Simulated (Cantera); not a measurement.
A perfectly stirred reactor is fed with 4.44 % C2H4, 22.2 % O2, 73.3 % N2, at 0.250 bar; it is adiabatic with a 650 K inlet, and is followed from long to short residence time, starting on the burning branch (τ in s: 0.054, 0.02, 0.0076, 0.0028, 0.0011, 0.0004, 0.00015, 5.6e-05, 2.1e-05).

Model: GRI-Mech 3.0 (53 species, 325 reactions), integrated in Cantera. GRI-Mech 3.0 was tuned for natural gas; its chemistry of ethylene as a main component is partial and can be far from experiment.

x: mole fraction; the columns are a selection and need not sum to one.

| τ (s) | T (K) | x C2H4 | x O2 | x OH | x NO2 | x HCN | x N2O | x H |
|---|---|---|---|---|---|---|---|---|
| 0.054 | 2098 | 3.57e-6 | 0.0888 | 0.00698 | 1.45e-7 | 2.39e-8 | … | 0.00101 |
| 0.020 | 2041 | 6.86e-6 | 0.0896 | 0.00820 | 4.26e-8 | 1.98e-8 | … | 0.00208 |
| 0.0076 | 1969 | 1.36e-5 | 0.0906 | 0.00908 | 1.26e-8 | 2.13e-8 | … | 0.00389 |
| 0.0028 | 1885 | 2.97e-5 | 0.0918 | 0.00943 | 4.45e-9 | 3.24e-8 | … | 0.00651 |
| 0.0011 | 1807 | 6.86e-5 | 0.0937 | 0.00922 | 2.13e-9 | 5.83e-8 | … | 0.00907 |
| 0.00040 | 1727 | 0.000199 | 0.0985 | 0.00844 | 1.09e-9 | 1.26e-7 | … | 0.0105 |
| 0.00015 | 1634 | 0.000796 | 0.110 | 0.00682 | 7.30e-10 | 3.14e-7 | … | 0.00863 |
| 5.6e-5 | 650 | 0.0444 | 0.222 | <1e-12 | <1e-12 | <1e-12 | <1e-12 | <1e-12 |
| 2.1e-5 | 650 | 0.0444 | 0.222 | <1e-12 | <1e-12 | <1e-12 | <1e-12 | <1e-12 |

**Question.** What belongs in the gaps?

**Answer.** 
- 0.054, x N2O: 1.49e-7
- 0.020, x N2O: 1.19e-7
- 0.0076, x N2O: 9.60e-8
- 0.0028, x N2O: 7.97e-8
- 0.0011, x N2O: 6.91e-8
- 0.00040, x N2O: 5.99e-8
- 0.00015, x N2O: 4.29e-8
